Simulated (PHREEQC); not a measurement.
A solution holds 0.017 mol HNO3, 0.17 mol ZnSO4 and 0.21 mol KCl per kg of water, at 94 °C. It is in equilibrium with CO2 at log p = -3.5 (atm). Otherwise closed; pH follows from the charge balance.

Model: ion-association model, phreeqc.dat, run in PHREEQC.

```json
[
 {"quantity": "pH", "before": "2.79", "after": "4.97"},
 {"quantity": "ionic strength (mol/kgw)", "before": "0.499", "after": "0.529"},
 {"quantity": "K+ (mol/kgw)", "before": "0.178", "after": "0.176"},
 {"quantity": "Cl- (mol/kgw)", "before": "0.147", "after": "0.148"},
 {"quantity": "HCO3- (mol/kgw)", "before": "1.30e-9", "after": "1.99e-7"},
 {"quantity": "SI of Sylvite (KCl)", "before": "-3.20", "after": "-3.20"}
]
```

### Question
Name the change that produced these shifts.
A. HNO3 replaced by Sr(NO3)2 at the same molality
B. KCl from 0.21 to 0.021 mol/kgw
C. ZnSO4 left out
D. diluted 100-fold with water

### Answer
A, HNO3 replaced by Sr(NO3)2 at the same molality

No solid was allowed to form. Some of these states are supersaturated (in Celestite, for instance). At this temperature some constants are extrapolated from 25 °C, and those without enthalpy data are left unchanged.
